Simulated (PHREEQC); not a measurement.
Predominance of Fe at 25 °C: total Fe 5e-06 mol/kgw, Cl 0.00078, in an inert sodium salt; pH is set by adding NaOH or an inert acid, and the ionic strength runs from 0.0034 to 0.14 mol/kgw over the map. No CO2 enters from the air. The second axis is pe, inside the stability field of water, with full redox equilibrium. The run lets Goethite, Magnetite precipitate or redissolve, and no other solid.  Each point names the form that holds most of the Fe.

Model: ion-association model, wateq4f.dat, run in PHREEQC.

### Question
Which form predominates at each of these points? (1) pH 2, pe 5 (Eh 0.30 V); (2) pH 3, pe 5 (Eh 0.30 V); (3) pH 13, pe 6 (Eh 0.35 V); (4) pH 12, pe 2 (Eh 0.12 V); (5) pH 11, pe -9 (Eh -0.53 V).

### Answer
(1) Fe+2; (2) Fe+2; (3) Goethite (solid); (4) Goethite (solid); (5) Magnetite (solid).

Phases and species missing from the database can't appear, and slow reactions may keep a real system off this map.  Solid Fe(OH)2 and iron metal are not in the database. Bromine and chlorine redox is not in the database.
